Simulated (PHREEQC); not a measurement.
Part of a PHREEQC output (ion-association model, phreeqc.dat) (species under 1e-09 mol/kgw left out):

```
Initial solution 1.

-----------------------------Solution composition------------------------------

	Elements           Molality       Moles

	F                 1.680e-02   1.680e-02
	N(-3)             8.368e-03   8.368e-03
	P                 9.100e-02   9.100e-02
	S(6)              1.100e-04   1.100e-04
	Si                3.400e-05   3.400e-05

----------------------------Description of solution----------------------------

                                       pH  =   1.849      Charge balance
                                       pe  =   4.000
    Specific Conductance (µS/cm,  69°C)  = 13757
                        Density (g/cm³)  =   0.98328
                               Volume (L)  =   1.02658
                        Activity of water  =   0.998
                 Ionic strength (mol/kgw)  =   2.464e-02
                       Mass of water (kg)  =   1.000e+00
                 Total alkalinity (eq/kg)  =  -9.966e-02
                       Temperature (°C)  =  69.00
                  Electrical balance (eq)  =  -5.233e-17
 Percent error, 100*(Cat-|An|)/(Cat+|An|)  =  -0.00
                               Iterations  =  13
                                  Total H  = 1.113275e+02
                                  Total O  = 5.587068e+01

----------------------------Distribution of species----------------------------

                                               Log       Log       Log    mole V
   Species          Molality    Activity  Molality  Activity     Gamma  cm³/mol

   H+              1.621e-02   1.414e-02    -1.790    -1.849    -0.059      0.00
   H2O             5.551e+01   9.978e-01     1.744    -0.001     0.000     18.42
F             1.680e-02
   HF              1.620e-02   1.629e-02    -1.791    -1.788     0.002     13.72
   F-              3.870e-04   3.266e-04    -3.412    -3.486    -0.074     -1.96
   HF2-            2.747e-05   2.330e-05    -4.561    -4.633    -0.071     22.68
   SiF6-2          2.738e-05   1.448e-05    -4.563    -4.839    -0.277     43.27
N(-3)         8.368e-03
   NH4+            8.366e-03   7.004e-03    -2.077    -2.155    -0.077     18.27
   NH4SO4-         1.701e-06   1.443e-06    -5.769    -5.841    -0.071     45.81
   NH3             4.143e-09   4.166e-09    -8.383    -8.380     0.002     24.65
P             9.100e-02
   H3PO4           6.703e-02   6.741e-02    -1.174    -1.171     0.002     48.87
   H2PO4-          2.397e-02   2.049e-02    -1.620    -1.688    -0.068     32.04
   HPO4-2          2.109e-07   1.115e-07    -6.676    -6.953    -0.277      4.59
S(6)          1.100e-04
   HSO4-           7.798e-05   6.616e-05    -4.108    -4.179    -0.071     41.56
   SO4-2           3.031e-05   1.600e-05    -4.518    -4.796    -0.278     16.39
   NH4SO4-         1.701e-06   1.443e-06    -5.769    -5.841    -0.071     45.81
Si            3.400e-05
   SiF6-2          2.738e-05   1.448e-05    -4.563    -4.839    -0.277     43.27
   H4SiO4          6.620e-06   6.658e-06    -5.179    -5.177     0.002     49.73

------------------------------Saturation indices-------------------------------

  Phase               SI** log IAP   log K(342 K,   1 atm)

  Chalcedony       -2.07     -5.17   -3.11  SiO2
  H2(g)           -11.88    -15.01   -3.14  H2
  H2O(g)           -0.53     -0.00    0.53  H2O
  NH3(g)           -9.40     -8.38    1.02  NH3
  O2(g)           -46.89    -49.98   -3.09  O2
  Quartz           -1.76     -5.17   -3.42  SiO2
  SiO2(a)          -2.78     -5.17   -2.40  SiO2

**For a gas, SI = log10(fugacity). Fugacity = pressure * phi / 1 atm.
  For ideal gases, phi = 1.
```

Q: What share of the S does its main species hold, and what mean charge does dissolved S carry?

A: HSO4- holds 71 % of the S; over all its species the charge per S is -1.28.

No solid was allowed to form. Complexes and solids missing from the database can't appear. Constants without temperature data keep their 25 °C values here. SiF6-2 is the database's only silicon fluoride. Rows of some solids may be left out of the saturation table. The pe isn't typed and stays at its default of 4, so the indices of metals, sulfur and redox gases mean little. Solids whose constants lack an enthalpy keep their 25 °C log K in the table.
